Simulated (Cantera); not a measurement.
Feed: 1 mol Ti, 0.11 mol O2, 2.4 mol N2, equilibrated at 1577 °C and 0.473 Torr.

These are equilibrium values from Cantera (NASA tables, ideal gas, pure condensed phases), not measurements of a reactor. Candidate condensed phases: Ti, TiN, TiO, TiO2, Ti2O3, Ti3O5, Ti4O7; 12 gas species. Mutual solubility and eutectic melting of coexisting phases are not modelled. TiN: taken at fixed stoichiometry. Kinetics and transport are ignored.

Base state: N2 1.000, TiO 5.09e-5 (mole fractions); condensed: TiN(s) + Ti2O3(s).

Question: What changes in the equilibrium state with this change: temperature from 1577 °C to 700 °C?

Answer: 
```
species         before   after
-------------  -------  ------
N2               1.000    1.00
TiO            5.09e-5   <1e-9
TiN(s), mol      0.853   0.874
Ti2O3(s), mol   0.0733       0
Ti4O7(s), mol        0  0.0314
```
Condensed phases not in the tables: Magnéli phases beyond Ti4O7.

Question: What changes in the equilibrium state with this change: temperature from 1577 °C to 625 °C?

Answer: 
```csv
species,before,after
N2,1.000,1.00
TiO,5.09e-5,<1e-9
"TiN(s), mol",0.853,0.890
"Ti2O3(s), mol",0.0733,0
"TiO2(rutile), mol",0,0.110
```

Question: What changes in the equilibrium state with this change: temperature from 1577 °C to 552 °C?

Answer: 
```tsv
species	before	after
N2	1.000	1.00
TiO	5.09e-5	<1e-9
TiN(s), mol	0.853	0.890
Ti2O3(s), mol	0.0733	0
TiO2(rutile), mol	0	0.110
```
